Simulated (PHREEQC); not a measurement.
PHREEQC input (ion-association model, phreeqc.dat):

```
SOLUTION 1
  temp 30
  units mmol/kgw
  pH 7 charge
  Cl 38
  Mg 19
  S(6) 0.045
  Na 0.09
  Si 0.00029
END
```

Output (species under 1e-10 mol/kgw left out):

```
Initial solution 1.

-----------------------------Solution composition------------------------------

	Elements           Molality       Moles

	Cl                3.800e-02   3.800e-02
	Mg                1.900e-02   1.900e-02
	Na                9.000e-05   9.000e-05
	S(6)              4.500e-05   4.500e-05
	Si                2.900e-07   2.900e-07

----------------------------Description of solution----------------------------

                                       pH  =   6.588      Charge balance
                                       pe  =   4.000
    Specific Conductance (µS/cm,  30°C)  = 4469
                        Density (g/cm³)  =   0.99716
                               Volume (L)  =   1.00467
                        Activity of water  =   0.999
                 Ionic strength (mol/kgw)  =   5.704e-02
                       Mass of water (kg)  =   1.000e+00
                 Total alkalinity (eq/kg)  =   1.513e-19
                       Temperature (°C)  =  30.00
                  Electrical balance (eq)  =  -3.180e-14
 Percent error, 100*(Cat-|An|)/(Cat+|An|)  =  -0.00
                               Iterations  =   4
                                  Total H  = 1.110124e+02
                                  Total O  = 5.550640e+01

----------------------------Distribution of species----------------------------

                                               Log       Log       Log    mole V
   Species          Molality    Activity  Molality  Activity     Gamma  cm³/mol

   H+              3.045e-07   2.580e-07    -6.516    -6.588    -0.072      0.00
   OH-             7.096e-08   5.684e-08    -7.149    -7.245    -0.096     -3.68
   H2O             5.551e+01   9.990e-01     1.744    -0.000     0.000     18.09
Cl            3.800e-02
   Cl-             3.800e-02   3.056e-02    -1.420    -1.515    -0.095     18.39
Mg            1.900e-02
   Mg+2            1.898e-02   8.841e-03    -1.722    -2.053    -0.332    -21.45
   MgSO4           2.278e-05   2.308e-05    -4.643    -4.637     0.006      6.01
   MgOH+           2.337e-07   1.938e-07    -6.631    -6.713    -0.081     (0)
Na            9.000e-05
   Na+             9.000e-05   7.343e-05    -4.046    -4.134    -0.088     -0.95
   NaSO4-          4.543e-09   3.724e-09    -8.343    -8.429    -0.086     15.43
S(6)          4.500e-05
   MgSO4           2.278e-05   2.308e-05    -4.643    -4.637     0.006      6.01
   SO4-2           2.222e-05   9.810e-06    -4.653    -5.008    -0.355     15.88
   NaSO4-          4.543e-09   3.724e-09    -8.343    -8.429    -0.086     15.43
   HSO4-           3.387e-10   2.751e-10    -9.470    -9.561    -0.090     40.78
Si            2.900e-07
   H4SiO4          2.898e-07   2.936e-07    -6.538    -6.532     0.006     51.69
   H3SiO4-         2.462e-10   1.985e-10    -9.609    -9.702    -0.093     28.27

------------------------------Saturation indices-------------------------------

  Phase               SI** log IAP   log K(303 K,   1 atm)

  Chalcedony       -3.04     -6.53   -3.49  SiO2
  Chrysotile      -11.29     20.30   31.59  Mg3Si2O5(OH)4
  H2(g)           -21.24    -24.35   -3.11  H2
  H2O(g)           -1.38     -0.00    1.38  H2O
  Halite           -7.22     -5.65    1.57  NaCl
  O2(g)           -39.17    -42.10   -2.93  O2
  Quartz           -2.62     -6.53   -3.91  SiO2
  Sepiolite       -12.98      2.65   15.63  Mg2Si3O7.5OH:3H2O
  Sepiolite(d)    -16.01      2.65   18.66  Mg2Si3O7.5OH:3H2O
  SiO2(a)          -3.86     -6.53   -2.67  SiO2
  Talc            -13.60      7.24   20.84  Mg3Si4O10(OH)2

**For a gas, SI = log10(fugacity). Fugacity = pressure * phi / 1 atm.
  For ideal gases, phi = 1.
```

This is a speciation only: nothing precipitates in the calculation. Complexes and solids missing from the database can't appear. Rows of some solids may be left out of the saturation table. The pe isn't typed and stays at its default of 4, so the indices of metals, sulfur and redox gases mean little.
